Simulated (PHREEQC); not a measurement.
Part of a PHREEQC output (ion-association model, phreeqc.dat) (species under 1e-09 mol/kgw left out):

```
Initial solution 1.

-----------------------------Solution composition------------------------------

	Elements           Molality       Moles

	Cl                1.500e-02   1.500e-02
	Li                1.180e-01   1.180e-01
	Mg                1.800e-02   1.800e-02
	S(6)              7.700e-02   7.700e-02

----------------------------Description of solution----------------------------

                                       pH  =   2.414      Charge balance
                                       pe  =   4.000
    Specific Conductance (µS/cm,  40°C)  = 15508
                        Density (g/cm³)  =   1.00003
                               Volume (L)  =   1.00917
                        Activity of water  =   0.996
                 Ionic strength (mol/kgw)  =   1.856e-01
                       Mass of water (kg)  =   1.000e+00
                 Total alkalinity (eq/kg)  =  -1.500e-02
                       Temperature (°C)  =  40.00
                  Electrical balance (eq)  =  -3.437e-11
 Percent error, 100*(Cat-|An|)/(Cat+|An|)  =  -0.00
                               Iterations  =  10
                                  Total H  = 1.110274e+02
                                  Total O  = 5.581422e+01

----------------------------Distribution of species----------------------------

                                               Log       Log       Log    mole V
   Species          Molality    Activity  Molality  Activity     Gamma  cm³/mol

   H+              4.845e-03   3.858e-03    -2.315    -2.414    -0.099      0.00
   H2O             5.551e+01   9.963e-01     1.744    -0.002     0.000     18.16
Cl            1.500e-02
   Cl-             1.500e-02   1.073e-02    -1.824    -1.970    -0.146     18.70
Li            1.180e-01
   Li+             1.109e-01   8.383e-02    -0.955    -1.077    -0.122     -1.36
   LiSO4-          7.061e-03   5.212e-03    -2.151    -2.283    -0.132     (0)
Mg            1.800e-02
   MgSO4           1.099e-02   1.147e-02    -1.959    -1.940     0.019      6.30
   Mg+2            7.006e-03   2.379e-03    -2.155    -2.624    -0.469    -21.39
S(6)          7.700e-02
   SO4-2           4.879e-02   1.424e-02    -1.312    -1.846    -0.535     17.51
   MgSO4           1.099e-02   1.147e-02    -1.959    -1.940     0.019      6.30
   HSO4-           1.015e-02   7.552e-03    -1.993    -2.122    -0.129     41.42
   LiSO4-          7.061e-03   5.212e-03    -2.151    -2.283    -0.132     (0)

------------------------------Saturation indices-------------------------------

  Phase               SI** log IAP   log K(313 K,   1 atm)

  H2(g)           -12.91    -16.04   -3.13  H2
  H2O(g)           -1.14     -0.00    1.14  H2O
  O2(g)           -52.71    -55.70   -2.98  O2

**For a gas, SI = log10(fugacity). Fugacity = pressure * phi / 1 atm.
  For ideal gases, phi = 1.
```

**Question.** What share of the S does its main species hold, and what mean charge does dissolved S carry?

**Answer.** SO4-2 holds 63 % of the S; over all its species the charge per S is -1.49.

No solid was allowed to form. Away from 25 °C the constants follow the database's enthalpies or fits; those with neither stay at their 25 °C values. Rows of some solids may be left out of the saturation table. The pe isn't typed and stays at its default of 4, so the indices of metals, sulfur and redox gases mean little. The printed conductance leaves out ions that have no diffusion coefficient in the database. Solids whose constants lack an enthalpy keep their 25 °C log K in the table.
